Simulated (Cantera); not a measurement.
An adiabatic, constant-pressure homogeneous reactor starts with C2H4 : O2 : N2 = 1 : 1.3 : 4.9 (molar parts), at 1675 K and 6.80 bar. Integrator tolerance rtol = 1e-08.

Cantera simulation using GRI-Mech 3.0 (53 species, 325 reactions); the numbers are that mechanism's predictions, not measurements. GRI-Mech 3.0 was tuned for natural gas; its chemistry of ethylene as a main component is partial and can be far from experiment.

Task: What does this change do: initial temperature 1675 to 1100 K?

Result: 
```tsv
quantity	before	after
time of steepest temperature rise	2.45 µs	11.3 ms
temperature at 0.400 s	2838 K	2379 K
equilibrium temperature	2838 K	2379 K
x(C2H4) at 0.400 s	<1e-12 (gas-phase equilibrium <1e-12)	<1e-12 (gas-phase equilibrium <1e-12)
x(O2) at 0.400 s	1.11e-5 (gas-phase equilibrium 1.11e-5)	1.65e-7 (gas-phase equilibrium 1.65e-7)
x(CH4) at 0.400 s	7.22e-10 (gas-phase equilibrium 7.95e-10)	4.59e-9 (gas-phase equilibrium 5.12e-9)
x(C2H) at 0.400 s	<1e-12 (gas-phase equilibrium <1e-12)	<1e-12 (gas-phase equilibrium <1e-12)
x(OH) at 0.400 s	0.00144 (gas-phase equilibrium 0.00144)	0.000133 (gas-phase equilibrium 0.000133)
x(CH2O) at 0.400 s	9.33e-8 (gas-phase equilibrium 9.33e-8)	9.73e-8 (gas-phase equilibrium 9.73e-8)
x(CH2) at 0.400 s	1.74e-10 (gas-phase equilibrium 1.88e-10)	2.41e-11 (gas-phase equilibrium 2.67e-11)
```
